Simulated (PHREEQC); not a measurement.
PHREEQC input (Pitzer model, pitzer.dat):

```
SOLUTION 1
  temp 25
  units mol/kgw
  pH 7 charge
  K 0.28
  Cl 0.106
  Ba 0.03
  Na 0.046
END
```

Output:

```
Initial solution 1.

-----------------------------Solution composition------------------------------

	Elements           Molality       Moles

	Ba                3.000e-02   3.000e-02
	Cl                1.060e-01   1.060e-01
	K                 2.800e-01   2.800e-01
	Na                4.600e-02   4.600e-02

----------------------------Description of solution----------------------------

                                       pH  =  13.305      Charge balance
                                       pe  =   4.000
    Specific Conductance (µS/cm,  25°C)  = 64963
                        Density (g/cm³)  =   1.01816
                               Volume (L)  =   1.00637
                        Activity of water  =   0.988
                 Ionic strength (mol/kgw)  =   4.160e-01
                       Mass of water (kg)  =   1.000e+00
                 Total alkalinity (eq/kg)  =   2.800e-01
                       Temperature (°C)  =  25.00
                  Electrical balance (eq)  =   5.610e-13
 Percent error, 100*(Cat-|An|)/(Cat+|An|)  =   0.00
                               Iterations  =  15
                         Gamma iterations  =   3
                      Osmotic coefficient  =   0.91264
                         Density of water  =   0.99704
                                  Total H  = 1.112924e+02
                                  Total O  = 5.578622e+01

----------------------------Distribution of species----------------------------

                                                    MacInnes  MacInnes
                                MacInnes       Log       Log       Log    mole V
   Species          Molality    Activity  Molality  Activity     Gamma  cm³/mol

   OH-             2.800e-01   2.016e-01    -0.553    -0.695    -0.143     -3.08
   H+              7.999e-14   4.959e-14   -13.097   -13.305    -0.208      0.00
   H2O             5.551e+01   9.879e-01     1.744    -0.005     0.000     18.07
Ba            3.000e-02
   Ba+2            3.000e-02   5.435e-03    -1.523    -2.265    -0.742    -11.34
Cl            1.060e-01
   Cl-             1.060e-01   7.023e-02    -0.975    -1.153    -0.179     18.64
K             2.800e-01
   K+              2.800e-01   1.939e-01    -0.553    -0.712    -0.160      9.51
Na            4.600e-02
   Na+             4.600e-02   3.089e-02    -1.337    -1.510    -0.173     -0.70

------------------------------Saturation indices-------------------------------

  Phase               SI** log IAP   log K(298 K,   1 atm)

  H2O(g)           -1.51     -0.01    1.50  H2O
  Halite           -4.25     -2.66    1.58  NaCl
  Sylvite          -2.77     -1.87    0.90  KCl

**For a gas, SI = log10(fugacity). Fugacity = pressure * phi / 1 atm.
  For ideal gases, phi = 1.
```

No solid was allowed to form. Species that the database lacks are ignored. Rows of some solids may be left out of the saturation table. The pe isn't typed and stays at its default of 4, so the indices of metals, sulfur and redox gases mean little.
